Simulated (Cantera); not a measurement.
Input: 1 mol SiC, 0.55 mol CO₂, 5.4 mol N₂, held at 623 Torr.

Method: chemical equilibrium by Gibbs-energy minimisation in Cantera with the NASA 1993 tables (ideal gas, pure condensed phases). Candidate condensed phases: C, Si, SiC, SiO₂, Si₂N₂O, Si₃N₄; 34 gas species. Mutual solubility and eutectic melting of coexisting phases are not modelled. Rates play no part.

Problem. What share of the Si ends up in condensed phases as a function of T (K), at 1550, 1600, 1650, 1700, 1750, 1800, 1850, 1900, 1950, 2000, 2050?

Solution. 
| T (K) | Si condensed (%) | as |
|---|---|---|
| 1550 | 100.0 | Si₂N₂O(s) |
| 1600 | 100.0 | Si₂N₂O(s) |
| 1650 | 100.0 | Si₂N₂O(s) |
| 1700 | 100.0 | Si₂N₂O(s) |
| 1750 | 99.9 | Si₂N₂O(s) |
| 1800 | 99.8 | Si₂N₂O(s) |
| 1850 | 99.6 | SiC(s) + Si₂N₂O(s) |
| 1900 | 98.8 | SiC(s) + Si₂N₂O(s) |
| 1950 | 97.1 | SiC(s) + Si₂N₂O(s) |
| 2000 | 93.6 | SiC(s) + Si₂N₂O(s) |
| 2050 | 86.3 | SiC(s) + Si₂N₂O(s) |
